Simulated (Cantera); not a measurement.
What does this Cantera script print?

```python
import numpy as np
import cantera as ct

gas_names = """
    O2 CL2
""".split()
cond_names = """
    Li(L) LiCL(L) Li2O(s)
""".split()


def load(file, names, dense=False):
    # The tables refer to 1 bar. Condensed volumes are neglected.
    table = {s.name: s for s in ct.Species.list_from_file(file)}
    out = []
    for n in names:
        d = dict(table[n].input_data)
        d["thermo"] = dict(d["thermo"], **{"reference-pressure": 1e5})
        if dense:
            d["equation-of-state"] = {"model": "constant-volume", "density": "1e6 g/cm^3"}
        out.append(ct.Species.from_dict(d))
    return out


species = {s.name: s for s in load("nasa_gas.yaml", gas_names) + load("nasa_condensed.yaml", cond_names)}
T = 1050
g = {n: (s.thermo.h(T) - T * s.thermo.s(T)) / (ct.gas_constant * T * np.log(10)) for n, s in species.items()}
valid = cond_names  # the entries whose range holds T


def stable(la, lb):
    # potentials (over RT ln 10) of the two non-metals from log10 p(O2) and log10 p(CL2) in bar
    mu = {}
    mu["O"] = (g["O2"] + la) / 2
    mu["Cl"] = (g["CL2"] + lb) / 2
    cost = {}
    for n in valid:
        c = species[n].composition
        cost[n] = (g[n] - sum(c.get(e, 0) * m for e, m in mu.items())) / c["Li"]
    return min(cost, key=cost.get)


results = []
for lb in [0, -3.2, -6.4, -9.6, -12.8, -16, -19.2, -22.4, -25.6, -28.8, -32]:
    row = [stable(la, lb) for la in [-29, -27, -25, -23, -21, -19, -17, -15, -13, -11, -9, -7, -5, -3, -1, 1]]
    results.append(row)
    print(f"{lb:6.1f}  " + " ".join(f"{valid.index(n):x}" for n in row))
print("key: " + ", ".join(f"{i:x} {n}" for i, n in enumerate(valid)))
```

Output:

```
   0.0  1 1 1 1 1 1 1 1 1 1 1 1 1 1 1 1
  -3.2  1 1 1 1 1 1 1 1 1 1 1 1 1 1 1 1
  -6.4  1 1 1 1 1 1 1 1 1 1 1 1 1 1 1 1
  -9.6  1 1 1 1 1 1 1 1 1 1 1 1 1 1 1 2
 -12.8  1 1 1 1 1 1 1 1 1 1 1 1 2 2 2 2
 -16.0  1 1 1 1 1 1 1 1 1 2 2 2 2 2 2 2
 -19.2  1 1 1 1 1 2 2 2 2 2 2 2 2 2 2 2
 -22.4  1 1 2 2 2 2 2 2 2 2 2 2 2 2 2 2
 -25.6  2 2 2 2 2 2 2 2 2 2 2 2 2 2 2 2
 -28.8  2 2 2 2 2 2 2 2 2 2 2 2 2 2 2 2
 -32.0  2 2 2 2 2 2 2 2 2 2 2 2 2 2 2 2
key: 0 Li(L), 1 LiCL(L), 2 Li2O(s)
```

Standard-state values (1 bar) from the NASA 1993 polynomials, evaluated with Cantera. Not in the tables: the peroxide.
